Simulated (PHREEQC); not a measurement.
Part of a PHREEQC output (Pitzer model, pitzer.dat) (species under 1e-09 mol/kgw left out):

```
Initial solution 1.

-----------------------------Solution composition------------------------------

	Elements           Molality       Moles

	K                 1.460e-01   1.460e-01
	S(6)              3.373e+00   3.373e+00

----------------------------Description of solution----------------------------

                                       pH  =  -1.049      Charge balance
                                       pe  =   4.000
    Specific Conductance (µS/cm,  92°C)  = 1483377
                        Density (g/cm³)  =   1.13038
                               Volume (L)  =   1.18224
                        Activity of water  =   0.838
                 Ionic strength (mol/kgw)  =   3.812e+00
                       Mass of water (kg)  =   1.000e+00
                 Total alkalinity (eq/kg)  =  -6.600e+00
                       Temperature (°C)  =  92.00
                  Electrical balance (eq)  =   7.016e-11
 Percent error, 100*(Cat-|An|)/(Cat+|An|)  =   0.00
                               Iterations  =  27
                         Gamma iterations  =   6
                      Osmotic coefficient  =   1.40708
                         Density of water  =   0.96395
                                  Total H  = 1.176124e+02
                                  Total O  = 6.899822e+01

----------------------------Distribution of species----------------------------

                                                    MacInnes  MacInnes
                                MacInnes       Log       Log       Log    mole V
   Species          Molality    Activity  Molality  Activity     Gamma  cm³/mol

   H+              3.446e+00   1.121e+01     0.537     1.049     0.512      0.00
   H2O             5.551e+01   8.381e-01     1.744    -0.077     0.000     18.69
K             1.460e-01
   K+              1.460e-01   8.870e-02    -0.836    -1.052    -0.216     11.85
S(6)          3.373e+00
   HSO4-           3.154e+00   2.527e+00     0.499     0.403    -0.096     43.80
   SO4-2           2.195e-01   3.078e-04    -0.659    -3.512    -2.853     22.74

------------------------------Saturation indices-------------------------------

  Phase               SI** log IAP   log K(365 K,   1 atm)

  Arcanite         -4.15     -5.62   -1.47  K2SO4
  H2O(g)           -0.21     -0.08    0.13  H2O
  Misenite        -15.90    -26.70  -10.81  K8H6(SO4)7

**For a gas, SI = log10(fugacity). Fugacity = pressure * phi / 1 atm.
  For ideal gases, phi = 1.
```

Question: What share of the S does its main species hold, and what mean charge does dissolved S carry?

Answer: HSO4- holds 93 % of the S; over all its species the charge per S is -1.07.

No solid was allowed to form. In brines, pH and single-ion activities rest on the MacInnes convention. Away from 25 °C the constants follow the database's enthalpies or fits; those with neither stay at their 25 °C values. Rows of some solids may be left out of the saturation table. The pe isn't typed and stays at its default of 4, so the indices of metals, sulfur and redox gases mean little. Solids whose constants lack an enthalpy keep their 25 °C log K in the table.
